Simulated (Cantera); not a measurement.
# Ignition delay

Mixture: 12.4 % C2H4, 18.6 % O2, 68.9 % N2, at 1.20 bar, adiabatic and at constant pressure. Ignition delay is the time to a rise of 400 K.

Computed with Cantera and GRI-Mech 3.0 (53 species, 325 reactions). GRI-Mech 3.0 was tuned for natural gas; its chemistry of ethylene as a main component is partial and can be far from experiment.

```json
[
 {"T0 (K)": "1250", "delay (ms)": "0.199"},
 {"T0 (K)": "1350", "delay (ms)": "0.0568"},
 {"T0 (K)": "1450", "delay (ms)": "0.0293"},
 {"T0 (K)": "1550", "delay (ms)": "0.0186"},
 {"T0 (K)": "1650", "delay (ms)": "0.0131"},
 {"T0 (K)": "1750", "delay (ms)": "0.00985"},
 {"T0 (K)": "1850", "delay (ms)": "0.00771"}
]
```

apparent activation energy between 1650 and 1850 K: 67 kJ/mol
